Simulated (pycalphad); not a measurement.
All values are pycalphad results on the COST 507 light-alloy database (1999) (1 atm), not direct measurements. The database dates from 1999; later assessments differ in places, in temperatures and in the compounds included.

**Question.** Which phases does Cu-13 at.% Mg hold at 806 °C, with what compositions and amounts?

**Answer.** fcc with 4.3 at.% Mg and liquid with 16.9 at.% Mg. The lever rule gives (13 − 4.3)/(16.9 − 4.3) = 0.69 of liquid and 0.31 of fcc.

**Question.** Which phases does Cu-28 at.% Mg hold at 619 °C, with what compositions and amounts?

**Answer.** fcc with 5.8 at.% Mg and LAVES_C15 with 31.7 at.% Mg. The lever rule gives (28 − 5.8)/(31.7 − 5.8) = 0.86 of LAVES_C15 and 0.14 of fcc.

**Question.** Which phases does Cu-95 at.% Mg hold at 577 °C, with what compositions and amounts?

**Answer.** liquid with 91.9 at.% Mg and hcp with 99.97 at.% Mg. The lever rule gives (95 − 91.9)/(100.0 − 91.9) = 0.38 of hcp and 0.62 of liquid.

**Question.** Which phases does Cu-93 at.% Mg hold at 452 °C, with what compositions and amounts?

**Answer.** CUMG2 with 66.7 at.% Mg and hcp with 99.97 at.% Mg. The lever rule gives (93 − 66.7)/(100.0 − 66.7) = 0.79 of hcp and 0.21 of CUMG2.

Database names, with the compositions (at.%) that they take in these runs: LAVES_C15: Cu 64-69 Mg 31-36; CUMG2: Mg 67 Cu 33.
